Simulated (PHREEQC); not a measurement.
PHREEQC input (ion-association model, phreeqc.dat):

```
SOLUTION 1
  temp 25
  units mol/kgw
  pH 7 charge
  P 0.0027
  B 0.0016
  Na 0.0008
END
```

Output:

```
Initial solution 1.

-----------------------------Solution composition------------------------------

	Elements           Molality       Moles

	B                 1.600e-03   1.600e-03
	Na                8.000e-04   8.000e-04
	P                 2.700e-03   2.700e-03

----------------------------Description of solution----------------------------

                                       pH  =   2.857      Charge balance
                                       pe  =   4.000
    Specific Conductance (µS/cm,  25°C)  = 600
                        Density (g/cm³)  =   0.99727
                               Volume (L)  =   1.00312
                        Activity of water  =   1.000
                 Ionic strength (mol/kgw)  =   2.261e-03
                       Mass of water (kg)  =   1.000e+00
                 Total alkalinity (eq/kg)  =  -1.900e-03
                       Temperature (°C)  =  25.00
                  Electrical balance (eq)  =   8.110e-13
 Percent error, 100*(Cat-|An|)/(Cat+|An|)  =   0.00
                               Iterations  =  10
                                  Total H  = 1.110245e+02
                                  Total O  = 5.552182e+01

----------------------------Distribution of species----------------------------

                                               Log       Log       Log    mole V
   Species          Molality    Activity  Molality  Activity     Gamma  cm³/mol

   H+              1.461e-03   1.391e-03    -2.835    -2.857    -0.021      0.00
   OH-             7.672e-12   7.276e-12   -11.115   -11.138    -0.023     -4.09
   H2O             5.551e+01   9.999e-01     1.744    -0.000     0.000     18.07
B             1.600e-03
   H3BO3           1.600e-03   1.601e-03    -2.796    -2.796     0.000     39.23
   H2BO3-          6.980e-10   6.623e-10    -9.156    -9.179    -0.023     (0)
H(0)          2.738e-17
   H2              1.369e-17   1.370e-17   -16.864   -16.863     0.000     28.61
Na            8.000e-04
   Na+             8.000e-04   7.594e-04    -3.097    -3.120    -0.023     -1.45
   NaHPO4-         1.494e-10   1.419e-10    -9.826    -9.848    -0.022     33.59
   NaOH            5.523e-25   5.526e-25   -24.258   -24.258     0.000     (0)
O(0)          0.000e+00
   O2              0.000e+00   0.000e+00   -58.653   -58.653     0.000     30.40
P             2.700e-03
   H2PO4-          2.260e-03   2.147e-03    -2.646    -2.668    -0.022     33.22
   H3PO4           4.394e-04   4.397e-04    -3.357    -3.357     0.000     47.41
   HPO4-2          1.179e-07   9.584e-08    -6.928    -7.018    -0.090      6.77
   NaHPO4-         1.494e-10   1.419e-10    -9.826    -9.848    -0.022     33.59
   PO4-3           4.985e-17   3.106e-17   -16.302   -16.508    -0.205    -23.11

------------------------------Saturation indices-------------------------------

  Phase               SI** log IAP   log K(298 K,   1 atm)

  H2(g)           -13.76    -16.86   -3.10  H2
  H2O(g)           -1.50     -0.00    1.50  H2O
  O2(g)           -55.76    -58.65   -2.89  O2

**For a gas, SI = log10(fugacity). Fugacity = pressure * phi / 1 atm.
  For ideal gases, phi = 1.
```

Precipitation was switched off in this run. Rows of some solids may be left out of the saturation table. The pe isn't typed and stays at its default of 4, so the indices of metals, sulfur and redox gases mean little.
